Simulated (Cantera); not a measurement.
Mixture: C2H4 : O2 : N2 = 1 : 3.33 : 12.5 (molar parts), equivalence ratio 0.90, at 5.00 bar, adiabatic and at constant pressure. Ignition delay is the time to a rise of 400 K.

Detailed kinetics in Cantera: GRI-Mech 3.0 (53 species, 325 reactions). GRI-Mech 3.0 was tuned for natural gas; its chemistry of ethylene as a main component is partial and can be far from experiment.

What does this change do: pressure from 5.00 bar to 26.0 bar?


```
quantity                                                before       after
--------------------------------------------------  ----------  ----------
delay at 1125 K                                        5.72 ms     4.37 ms
delay at 1225 K                                       0.397 ms    0.622 ms
delay at 1325 K                                        46.8 µs     82.7 µs
delay at 1425 K                                        14.6 µs     14.1 µs
delay at 1525 K                                        7.68 µs     3.58 µs
delay at 1625 K                                        4.89 µs     1.58 µs
apparent activation energy between 1425 and 1625 K  110 kJ/mol  210 kJ/mol
```
The pressure lies above the range GRI-Mech 3.0 was tuned for (to about 10 atm).

What does this change do: O2 3.33 to 2.2 parts?


| quantity | before | after |
|---|---|---|
| delay at 1125 K | 5.72 ms | 7.65 ms |
| delay at 1225 K | 0.397 ms | 0.485 ms |
| delay at 1325 K | 46.8 µs | 53.7 µs |
| delay at 1425 K | 14.6 µs | 16.2 µs |
| delay at 1525 K | 7.68 µs | 8.60 µs |
| delay at 1625 K | 4.89 µs | 5.56 µs |
| apparent activation energy between 1425 and 1625 K | 110 kJ/mol | 100 kJ/mol |
